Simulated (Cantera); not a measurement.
Predominance diagram of Fe at 652 °C against the partial pressures of O2 and H2O (log10, bar). Standard-state values (1 bar) from the NASA 1993 polynomials, evaluated with Cantera. Candidates: Fe(α), FeO(s), Fe(OH)2(s), Fe(OH)3(s), Fe2O3(s), Fe3O4(s). Only these pure phases compete in this equilibrium. FeO: taken at fixed stoichiometry.

Q: Which phase is stable at these pairs, and which metal-bearing vapour leads over it? (-36.8, -9.8); (-33.7, -22); (-30.7, -14.7); (-42.9, -22); (0, -12.2); (-15.3, -7.3); (-12.3, -22)

A: 
| log p(O2) | log p(H2O) | phase | chief vapour | log p (bar) |
|---|---|---|---|---|
| -36.8 | -9.8 | Fe(α) | Fe | -15.6 |
| -33.7 | -22 | Fe(α) | Fe | -15.6 |
| -30.7 | -14.7 | Fe(α) | Fe | -15.6 |
| -42.9 | -22 | Fe(α) | Fe | -15.6 |
| 0 | -12.2 | Fe2O3(s) | FeO | -25.0 |
| -15.3 | -7.3 | Fe3O4(s) | Fe(OH)2 | -16.9 |
| -12.3 | -22 | Fe2O3(s) | FeO | -21.9 |
